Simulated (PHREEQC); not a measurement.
Model water analysis in mg/kgw, 20 °C, pH 8.25, pe 8.6: Na 1800; K 81.8; Ca 278; Mg 395; Cl 3710; S(6) as SO4 889; Alkalinity as HCO3 20; Ba 2.75; Si as SiO2 90.1; F 0.994; Ni 0.872; O(0) (dissolved oxygen) 8.32; Sr 2.6.

Valence states are taken as typed.

Model: ion-association model, wateq4f.dat, run in PHREEQC.

```yaml
ionic_strength: 0.145 mol/kgw
charge_balance_error: 1.4 %
```

| species | molality | activity | log γ |
|---|---|---|---|
| Cl- | 0.105 | 0.0772 | -0.132 |
| Na+ | 0.0776 | 0.0592 | -0.118 |
| Mg+2 | 0.0142 | 0.00531 | -0.428 |
| Ca+2 | 0.00616 | 0.00218 | -0.450 |
| SO4-2 | 0.00574 | 0.00190 | -0.480 |
| K+ | 0.00207 | 0.00153 | -0.132 |
| MgSO4 | 0.00200 | 0.00207 | 0.014 |
| H4SiO4 | 0.00145 | 0.00151 | 0.014 |
| CaSO4 | 0.000764 | 0.000790 | 0.014 |
| NaSO4- | 0.000711 | 0.000546 | -0.115 |
| O2 | 0.000260 | 0.000269 | 0.014 |
| HCO3- | 0.000207 | 0.000159 | -0.115 |

Precipitation was switched off in this run. The solution is supersaturated, for example in Barite, Ni(OH)2, so a real one may precipitate; this is no full list. SiF6-2 is the database's only silicon fluoride. The database's nickel carbonate constants are estimates that later reviews lower a good deal.
